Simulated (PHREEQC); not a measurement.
## Brine: an equilibrium model

Solution (20 °C): 3 mol CaCl2, 0.34 mol FeCl2 and 4 mol MgCl2 per kg of water. Closed to the air; pH follows from the charge balance.

Computed with PHREEQC (Pitzer model, pitzer.dat).

Give the saturation index SI = log(IAP/K) of MgCl2_4H2O (MgCl2:4H2O), Bischofite (MgCl2:6H2O), before anything precipitates. Which could form?

MgCl2_4H2O -0.86; Bischofite +0.20. Supersaturated: Bischofite. (pH 1.90.)

In brines, pH and single-ion activities rest on the MacInnes convention.
